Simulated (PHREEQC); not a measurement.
Part of a PHREEQC output (ion-association model, wateq4f.dat) (species under 1e-09 mol/kgw left out):

```
Initial solution 1.

-----------------------------Solution composition------------------------------

	Elements           Molality       Moles

	Cl                3.600e-03   3.600e-03
	N(5)              4.800e-02   4.800e-02
	Na                9.600e-05   9.600e-05
	P                 9.600e-05   9.600e-05
	Pb                2.400e-02   2.400e-02
	Zn                1.800e-03   1.800e-03

----------------------------Description of solution----------------------------

                                       pH  =   4.750      Charge balance
                                       pe  =   4.000
                        Activity of water  =   0.999
                 Ionic strength (mol/kgw)  =   6.615e-02
                       Mass of water (kg)  =   1.000e+00
                 Total alkalinity (eq/kg)  =  -1.166e-14
                       Temperature (°C)  =  29.00
                  Electrical balance (eq)  =  -8.621e-14
 Percent error, 100*(Cat-|An|)/(Cat+|An|)  =  -0.00
                               Iterations  =   7
                                  Total H  = 1.110127e+02
                                  Total O  = 5.565062e+01

----------------------------Distribution of species----------------------------

                                               Log       Log       Log    mole V
   Species          Molality    Activity  Molality  Activity     Gamma  cm³/mol

   H+              2.115e-05   1.779e-05    -4.675    -4.750    -0.075      0.00
   H2O             5.551e+01   9.988e-01     1.744    -0.001     0.000     18.09
Cl            3.600e-03
   Cl-             2.697e-03   2.138e-03    -2.569    -2.670    -0.101     (0)
   PbCl+           8.920e-04   7.169e-04    -3.050    -3.145    -0.095     (0)
   ZnCl+           6.876e-06   5.479e-06    -5.163    -5.261    -0.099     (0)
   PbCl2           2.222e-06   2.256e-06    -5.653    -5.647     0.007     (0)
   ZnCl2           1.227e-08   1.246e-08    -7.911    -7.905     0.007     (0)
   PbCl3-          4.884e-09   3.925e-09    -8.311    -8.406    -0.095     (0)
   ZnOHCl          3.131e-09   3.179e-09    -8.504    -8.498     0.007     (0)
N(5)          4.800e-02
   NO3-            4.323e-02   3.392e-02    -1.364    -1.470    -0.105     (0)
   PbNO3+          4.769e-03   3.833e-03    -2.322    -2.416    -0.095     (0)
Na            9.600e-05
   Na+             9.600e-05   7.737e-05    -4.018    -4.111    -0.094     (0)
P             9.600e-05
   H2PO4-          9.514e-05   7.722e-05    -4.022    -4.112    -0.091     (0)
   HPO4-2          6.476e-07   2.755e-07    -6.189    -6.560    -0.371     (0)
   H3PO4           2.088e-07   2.120e-07    -6.680    -6.674     0.007     (0)
Pb            2.400e-02
   Pb+2            1.831e-02   7.640e-03    -1.737    -2.117    -0.380     (0)
   PbNO3+          4.769e-03   3.833e-03    -2.322    -2.416    -0.095     (0)
   PbCl+           8.920e-04   7.169e-04    -3.050    -3.145    -0.095     (0)
   PbOH+           1.040e-05   8.362e-06    -4.983    -5.078    -0.095     (0)
   Pb2OH+3         1.022e-05   1.430e-06    -4.991    -5.845    -0.854     (0)
   PbCl2           2.222e-06   2.256e-06    -5.653    -5.647     0.007     (0)
   PbCl3-          4.884e-09   3.925e-09    -8.311    -8.406    -0.095     (0)
Zn            1.800e-03
   Zn+2            1.793e-03   8.002e-04    -2.746    -3.097    -0.350     (0)
   ZnCl+           6.876e-06   5.479e-06    -5.163    -5.261    -0.099     (0)
   ZnOH+           8.266e-08   6.644e-08    -7.083    -7.178    -0.095     (0)
   ZnCl2           1.227e-08   1.246e-08    -7.911    -7.905     0.007     (0)
   ZnOHCl          3.131e-09   3.179e-09    -8.504    -8.498     0.007     (0)

------------------------------Saturation indices-------------------------------

  Phase               SI** log IAP   log K(302 K,   1 atm)

  Clpyromorphite   28.81    -55.62  -84.43  Pb5(PO4)3Cl
  Cotunnite        -2.74     -7.46   -4.72  PbCl2
  H2(g)           -17.50    -20.67   -3.17  H2
  H2O(g)           -1.41     -0.00    1.41  H2O
  Halite           -8.37     -6.78    1.59  NaCl
  Hxypyromorphite  14.59    -48.20  -62.79  Pb5(PO4)3OH
  Litharge         -5.18      7.38   12.56  PbO
  Massicot         -5.37      7.38   12.75  PbO
  Minium          -33.05     39.65   72.69  Pb3O4
  O2(g)           -46.85    -49.77   -2.92  O2
  Pb(OH)2          -0.63      7.38    8.01  Pb(OH)2
  Pb2O(OH)2       -11.44     14.76   26.20  PbO:Pb(OH)2
  Pb2O3           -28.78     32.26   61.04  Pb2O3
  PbHPO4            2.71     -8.68  -11.39  PbHPO4
  PbMetal         -14.39    -10.12    4.27  Pb
  PbO:0.3H2O       -5.60      7.38   12.98  PbO:0.33H2O
  Plattnerite     -23.73     24.88   48.61  PbO2
  Zincite(c)       -4.53      6.40   10.93  ZnO
  Zn(NO3)2:6H2O    -9.53     -6.04    3.49  Zn(NO3)2:6H2O
  Zn(OH)2-a        -6.05      6.40   12.45  Zn(OH)2
  Zn(OH)2-b        -5.35      6.40   11.75  Zn(OH)2
  Zn(OH)2-c        -5.80      6.40   12.20  Zn(OH)2
  Zn(OH)2-e        -5.10      6.40   11.50  Zn(OH)2
  Zn(OH)2-g        -5.31      6.40   11.71  Zn(OH)2
  Zn2(OH)3Cl       -9.82      5.38   15.20  Zn2(OH)3Cl
  Zn3(PO4)2:4w     -5.50    -37.54  -32.04  Zn3(PO4)2:4H2O
  Zn5(OH)8Cl2     -21.33     17.17   38.50  Zn5(OH)8Cl2
  ZnCl2           -15.30     -8.44    6.86  ZnCl2
  ZnMetal         -36.50    -11.10   25.40  Zn
  ZnO(a)           -4.91      6.40   11.31  ZnO

**For a gas, SI = log10(fugacity). Fugacity = pressure * phi / 1 atm.
  For ideal gases, phi = 1.
```

Question: What share of the Pb does its main species hold, and what mean charge does dissolved Pb carry?

Answer: Pb+2 holds 76 % of the Pb; over all its species the charge per Pb is 1.76.

No solid was allowed to form. The solution is supersaturated, for example in Clpyromorphite, Hxypyromorphite, so a real one may precipitate; this is no full list. H3PO4, which wateq4f.dat lacks, is added to it with the constant of phreeqc.dat. The database has no phosphate complexes of Pb, Zn. Rows of some solids may be left out of the saturation table. The pe isn't typed and stays at its default of 4, so the indices of metals, sulfur and redox gases mean little.
